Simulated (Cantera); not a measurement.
Charge: 1 mol Ti(OiPr)4, 8.2 mol NH3, 110 mol H2, 0.33 mol H2O, at 0.910 bar.

Equilibrium computed with Cantera from the NASA thermochemical tables; the gas is ideal and each condensed phase is pure. Candidate condensed phases: C, C6H6, C7H8, C8H18, H2O, Ti, TiC, TiN, TiO, TiO2, Ti2O3, Ti3O5, Ti4O7; 139 gas species. The feed counts by its element totals alone. TiN, TiC: taken at fixed stoichiometry. Condensed phases not in the tables: Magnéli phases beyond Ti4O7, solid solutions among these carbides, nitrides and lower oxides. The numbers say what is thermodynamically allowed, not how fast it happens.

x: gas mole fraction; n: condensed amount in mol.

```tsv
T (K)	x H2	x CH4	x N2	x CO	x H	x HCN	n C(graphite)	n TiO2(rutile)	n Ti4O7(s)	n TiN(s)	n TiC(s)
1000	0.884	0.0679	0.0307	0.0131	2.24e-9	8.55e-7	1.18	1.00	0	0	0
1200	0.940	…	0.0290	…	…	…	7.68	0	…	0	0
1400	0.941	0.00348	0.0249	0.0300	4.95e-6	7.61e-5	7.17	0	0	1.00	0
1600	0.940	0.00131	0.0281	0.0299	5.53e-5	0.000333	6.43	0	0	0	1.00
1800	0.940	0.000619	0.0278	0.0299	0.000364	0.000992	6.38	0	0	0	1.00
2000	0.938	…	0.0270	0.0298	…	…	6.05	0	0	0	1.00
2200	0.931	0.000207	0.0257	0.0298	0.00570	0.00466	5.21	0	0	0	1.000
```

### Question
What belongs in the gaps?

### Answer

- 1200, x CH4: 0.0127
- 1200, x CO: 0.0178
- 1200, x H: 2.01e-7
- 1200, x HCN: 1.23e-5
- 1200, n Ti4O7(s): 0.250
- 2000, x CH4: 0.000340
- 2000, x H: 0.00165
- 2000, x HCN: 0.00235
